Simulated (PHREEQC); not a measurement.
Predominance of Fe at 10 °C: total Fe 2e-06 mol/kgw, in an inert sodium salt; pH is set by adding NaOH or an inert acid, and the ionic strength runs from 0.0010 to 0.50 mol/kgw over the map. No CO2 enters from the air. The second axis is log10 of total P in mol/kgw; Fe is present as Fe(3), under 0.21 atm of O2. The run lets Hematite, Strengite precipitate or redissolve, and no other solid.  Each point names the form that holds most of the Fe.

All values are PHREEQC results (ion-association model, wateq4f.dat), not measurements.

```
log total P | pH from 1 to 13 in steps of 0.75
  -1.2 | B B B D A A A A A A A A A A A A A
  -1.7 | B B B D A A A A A A A A A A A A A
  -2.2 | B B B A A A A A A A A A A A A A A
  -2.7 | B B A A A A A A A A A A A A A A A
  -3.2 | B B A A A A A A A A A A A A A A A
  -3.7 | B B A A A A A A A A A A A A A A A
  -4.2 | C B A A A A A A A A A A A A A A A
  -4.7 | C A A A A A A A A A A A A A A A A
  -5.2 | C A A A A A A A A A A A A A A A A
  -5.7 | C A A A A A A A A A A A A A A A A
  -6.2 | C A A A A A A A A A A A A A A A A
  -6.7 | C A A A A A A A A A A A A A A A A
  -7.2 | C A A A A A A A A A A A A A A A A
```

Key: A = Hematite (solid), B = FeH2PO4+2, C = Fe+3, D = Strengite (solid).

Phases and species missing from the database can't appear, and slow reactions may keep a real system off this map. H3PO4, which wateq4f.dat lacks, is added to it with the constant of phreeqc.dat. Away from 25 °C the constants follow the database's enthalpies or fits; those with neither stay at their 25 °C values.
